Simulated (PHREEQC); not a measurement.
Predominance of As at 25 °C: total As 0.0005 mol/kgw, in an inert sodium salt; pH is set by adding NaOH or an inert acid, and the ionic strength runs from 0.011 to 0.15 mol/kgw over the map. No CO2 enters from the air. The second axis is pe, inside the stability field of water, with full redox equilibrium. Solids allowed: Arsenolite, As_native. Others were left out.  Each point names the form that holds most of the As.

Model: ion-association model, wateq4f.dat, run in PHREEQC.

Problem. At pe = -7, how does the predominant form change with pH (grid from 8 to 13, step 1)?

Solution. As_native (solid) at pH 8 to 9; H2AsO3- at pH 10 to 11; AsO4-3 at pH 12 to 13.

Problem. At pe = 5, how does the predominant form change with pH (grid from 1 to 13, step 1)?

Solution. H3AsO3 (aq) at pH 1 to 3; H2AsO4- at pH 4 to 7; HAsO4-2 at pH 8 to 11; AsO4-3 at pH 12 to 13.

Phases and species missing from the database can't appear, and slow reactions may keep a real system off this map.
